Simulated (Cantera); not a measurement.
An adiabatic, constant-volume homogeneous reactor starts with C₂H₄ : O₂ : N₂ = 1 : 1.88 : 7.05 (molar parts), equivalence ratio 1.6, at 1625 K and 0.400 bar.

Detailed kinetics in Cantera: GRI-Mech 3.0 (53 species, 325 reactions). GRI-Mech 3.0 was tuned for natural gas; its chemistry of ethylene as a main component is partial and can be far from experiment. Above 3000 K some thermodynamic fits are extrapolated.

One state of this run: T (K) = 3002; P (bar) = 0.862; x C₂H₄ = <1e-12; x O₂ = 0.00451; x NO₂ = 4.84e-7; x CH₂ = 2.64e-12; x CH₄ = <1e-12; x NO = 0.00616; x OH = 0.0192. x: mole fraction; the columns are a selection and need not sum to one.

Which value of t (s) does it belong to?
A) 0.000120
B) 0.00286
C) 5.00e-6
D) 2.45e-5

B, 0.00286
